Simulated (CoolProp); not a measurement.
The fluid at 293.15 K and 1.07 MPa (liquid) is heated at constant pressure to 364.5 K. The same conditions are run with several fluids, on thermodynamics alone (safety and materials aside).

Computed with CoolProp (reference Helmholtz-energy equation of state of each fluid (CF3OCH3 (HFE-143m): Akasaka 2012; n-butane: Bücker 2006; R227EA: Lemmon 2016; propylene glycol: Eisenbach 2021; cyclopentane: Gedanitz 2015)).

**Question.** Rank CF3OCH3 (HFE-143m), n-butane, R227EA, propylene glycol, cyclopentane by heat (kJ/kg), highest first.

**Answer.** n-butane (473), CF3OCH3 (HFE-143m) (249), propylene glycol (190), R227EA (171), cyclopentane (140)

| fluid | final phase | final density (kg/m³) |
|---|---|---|
| CF3OCH3 (HFE-143m) | gas | 40.8 |
| n-butane | gas | 25.3 |
| R227EA | gas | 71.1 |
| propylene glycol | liquid | 981 |
| cyclopentane | liquid | 671 |
